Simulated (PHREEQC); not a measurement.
0.016 g of hydrous ferric oxide (600 m²/g; 0.2 weak and 0.005 strong sites per Fe, Dzombak-Morel constants, diffuse double layer) in 1 kg of water with 0.3 mol/kgw of an inert sodium salt and 6.3e-07 mol CdCl2 and 3.5e-05 mol Ag2SO4, at 25 °C; the pH is set by adding NaOH or the inert anion's acid. Oxygen is held at 0.21 atm. The system is closed to CO2. No solid was allowed to form.

The series has 13 steps of pH, from 4 to 12.

Equilibrium calculation in PHREEQC: ion-association model, wateq4f.dat.

### Question
Near which pH is half of the Cd sorbed, and on which side is more sorbed?

### Answer
Near pH 7.9, with more sorbed at higher pH.

Along this series the solution becomes supersaturated in solids that the run did not let form, among them Ag2O. Species that the database lacks are ignored.
